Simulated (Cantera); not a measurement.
What does this Cantera script print?

```python
import numpy as np
import cantera as ct

gas_names = """
    C CCL CCL2 CCL3 CCL4 CH CHCL CHCL3 CH2 CH2CL2 CH3 CH3CL CH4 C2 C2CL2 C2CL4 C2CL6 C2H C2HCL
    C2H2,acetylene C2H2,vinylidene C2H3,vinyl C2H4 C2H5 C2H6 C3 C3H3,propargyl C3H4,allene C3H4,propyne
    C3H4,cyclo- C3H5,allyl C3H6,propylene C3H6,cyclo- C3H7,n-propyl C3H7,i-propyl C3H8 C4 C4H2
    C4H4,1,3-cyclo- C4H6,butadiene C4H6,2-butyne C4H6,cyclo- C4H8,1-butene C4H8,cis2-buten
    C4H8,tr2-butene C4H8,isobutene C4H8,cyclo- C4H9,n-butyl C4H9,i-butyl C4H9,s-butyl C4H9,t-butyl
    C4H10,isobutane C4H10,n-butane C5 C5H6,1,3cyclo- C5H8,cyclo- C5H10,1-pentene C5H10,cyclo-
    C5H11,pentyl C5H11,t-pentyl C5H12,n-pentane C5H12,i-pentane CH3C(CH3)2CH3 C6H2 C6H5,phenyl C6H6
    C6H10,cyclo- C6H12,1-hexene C6H12,cyclo- C6H13,n-hexyl C7H7,benzyl C7H8 C7H14,1-heptene
    C7H15,n-heptyl C7H16,n-heptane C8H8,styrene C8H10,ethylbenz C8H16,1-octene C8H17,n-octyl
    C8H18,isooctane C8H18,n-octane C9H19,n-nonyl C10H8,naphthale C10H21,n-decyl C12H9,o-bipheny
    C12H10,bipheny CL CL2 H HCL H2 Si SiC SiC2 SiC4H12 SiCL SiCL2 SiCL3 SiCL4 SiH SiHCL3 SiH2 SiH2CL2
    SiH3 SiH3CL SiH4 Si2 Si2C Si3
""".split()
cond_names = """
    C(gr) C6H6(L) C7H8(L) C8H18(L),n-octa Si(cr) Si(L) SiC(b)
""".split()


def load(file, names, dense=False):
    # The tables refer to 1 bar. Condensed volumes are neglected.
    table = {s.name: s for s in ct.Species.list_from_file(file)}
    out = []
    for n in names:
        d = dict(table[n].input_data)
        d["thermo"] = dict(d["thermo"], **{"reference-pressure": 1e5})
        if dense:
            d["equation-of-state"] = {"model": "constant-volume", "density": "1e6 g/cm^3"}
        out.append(ct.Species.from_dict(d))
    return out


gas = ct.Solution(thermo="ideal-gas", species=load("nasa_gas.yaml", gas_names))
cond = {s.name: ct.Solution(thermo="fixed-stoichiometry", species=[s], name=s.name)
        for s in load("nasa_condensed.yaml", cond_names, dense=True)}
atoms = {
    '(CH3)2SiCl2': {'C': 2, 'H': 6, 'Si': 1, 'CL': 2},
    'C3H8': {'C': 3, 'H': 8},
    'H2': {'H': 2},
    'HCl': {'H': 1, 'CL': 1},
}
top_T = {'C(gr)': 4500, 'SiC(b)': 3050}  # K; cautious upper limits of use, not melting points


def equilibrate(T, P, feed):
    n = {}
    for name, mol in feed.items():
        for a, k in atoms[name].items():
            n[a] = n.get(a, 0.0) + k * mol
    gas.TPX = T, P, n
    mass = sum(n.values()) * gas.mean_molecular_weight
    gas.equilibrate("TP")
    valid = [c for c in cond.values() if c.min_temp <= T <= top_T.get(c.name, c.max_temp)]
    mix = ct.Mixture([(gas, mass / gas.mean_molecular_weight)] + [(c, 0.0) for c in valid])
    mix.T, mix.P = T, P
    mix.equilibrate("TP", solver="vcs", rtol=1e-11, max_steps=5000)
    return mix


results = []
feed = {'(CH3)2SiCl2': 1, 'C3H8': 0.0048, 'H2': 2, 'HCl': 2.8}  # mol
P = 1000  # Pa
for T in [1523, 1598, 1673, 1748, 1823, 1898, 1973, 2048]:
    mix = equilibrate(T, P, feed)
    results.append((T, P, feed, dict(zip(mix.species_names, mix.species_moles))))
    x = sorted(zip(gas.X, gas.species_names), reverse=True)
    print(f"T = {T:g} K  P = {P:g} Pa  gas = {mix.phase_moles(0):.4g} mol")
    print("   x: " + "  ".join(f"{s} {v:.3e}" for v, s in x if v > 0.0001))
    print("   condensed (mol): " + ("  ".join(f"{mix.phase(i).name} {mix.phase_moles(i):.4g}"
          for i in range(1, mix.n_phases) if mix.phase_moles(i) > 1e-12) or "none"))
```

It prints:

```
T = 1523 K  P = 1000 Pa  gas = 8.801 mol
   x: HCL 5.061e-01  H2 4.762e-01  SiCL2 1.400e-02  SiCL3 2.211e-03  SiCL4 1.043e-03  H 1.595e-04  CL 1.360e-04  SiHCL3 1.101e-04
   condensed (mol): C(gr) 1.167  SiC(b) 0.8472
T = 1598 K  P = 1000 Pa  gas = 8.809 mol
   x: HCL 4.995e-01  H2 4.787e-01  SiCL2 1.873e-02  SiCL3 1.866e-03  SiCL4 4.602e-04  H 3.683e-04  CL 3.040e-04
   condensed (mol): C(gr) 1.2  SiC(b) 0.8139
T = 1673 K  P = 1000 Pa  gas = 8.816 mol
   x: HCL 4.902e-01  H2 4.825e-01  SiCL2 2.398e-02  SiCL3 1.561e-03  H 7.911e-04  CL 6.276e-04  SiCL4 2.119e-04
   condensed (mol): C(gr) 1.241  SiC(b) 0.7726
T = 1748 K  P = 1000 Pa  gas = 8.825 mol
   x: H2 4.870e-01  HCL 4.791e-01  SiCL2 2.961e-02  H 1.594e-03  SiCL3 1.299e-03  CL 1.210e-03  SiCL4 1.016e-04
   condensed (mol): C(gr) 1.287  SiC(b) 0.7259
T = 1823 K  P = 1000 Pa  gas = 8.837 mol
   x: H2 4.915e-01  HCL 4.665e-01  SiCL2 3.545e-02  H 3.037e-03  CL 2.199e-03  SiCL3 1.078e-03  C2H2,acetylene 1.039e-04
   condensed (mol): C(gr) 1.337  SiC(b) 0.676
T = 1898 K  P = 1000 Pa  gas = 8.857 mol
   x: H2 4.955e-01  HCL 4.526e-01  SiCL2 4.131e-02  H 5.502e-03  CL 3.793e-03  SiCL3 8.920e-04  C2H2,acetylene 1.864e-04  SiCL 1.451e-04
   condensed (mol): C(gr) 1.387  SiC(b) 0.6242
T = 1973 K  P = 1000 Pa  gas = 8.889 mol
   x: H2 4.985e-01  HCL 4.372e-01  SiCL2 4.698e-02  H 9.526e-03  CL 6.244e-03  SiCL3 7.361e-04  SiCL 3.284e-04  C2H2,acetylene 3.193e-04  Si 1.564e-04
   condensed (mol): C(gr) 1.437  SiC(b) 0.5712
T = 2048 K  P = 1000 Pa  gas = 8.939 mol
   x: H2 4.996e-01  HCL 4.201e-01  SiCL2 5.221e-02  H 1.583e-02  CL 9.855e-03  SiCL 6.946e-04  SiCL3 6.047e-04  C2H2,acetylene 5.237e-04  Si 4.927e-04
   condensed (mol): C(gr) 1.488  SiC(b) 0.5164
```

Method: chemical equilibrium by Gibbs-energy minimisation in Cantera with the NASA 1993 tables (ideal gas, pure condensed phases). The feed counts by its element totals alone. The tables' values for SiCl3, SiCl are old estimates; treat these amounts as uncertain.
